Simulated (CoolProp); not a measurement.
A single-stage vapour-compression cycle with diethyl ether: evaporating at 327.15 K (dew point), condensing at 384.15 K (bubble point), superheat 5 K, subcooling 2 K, compressor efficiency 0.75, no pressure losses. Each further row changes one setting.

Computed with CoolProp (reference Helmholtz-energy equation of state, Thol 2014).

```tsv
case	cooling COP	pressure ratio	discharge temperature (K)	refrigerating effect (kJ/kg)	volumetric capacity (kJ/m³)
as stated	___	4.32	384.2	208	1160
evaporating temperature 332.15 K	___	3.71	384.2	___	1380
condensing temperature 379.15 K	3.57	3.87	379.2	222	1230
subcooling 7 K	3.32	4.32	384.2	222	1230
superheat 15 K	3.23	4.32	___	227	___
compressor efficiency 0.65	___	4.32	385.4	208	1160
```

Fill in the missing entries.


- as stated, cooling COP: 3.12
- evaporating temperature 332.15 K, cooling COP: 3.59
- evaporating temperature 332.15 K, refrigerating effect (kJ/kg): 216
- superheat 15 K, discharge temperature (K): 390.7
- superheat 15 K, volumetric capacity (kJ/m³): 1210
- compressor efficiency 0.65, cooling COP: 2.70

The compression ends wet for: as stated; evaporating temperature 332.15 K; condensing temperature 379.15 K; subcooling 7 K.
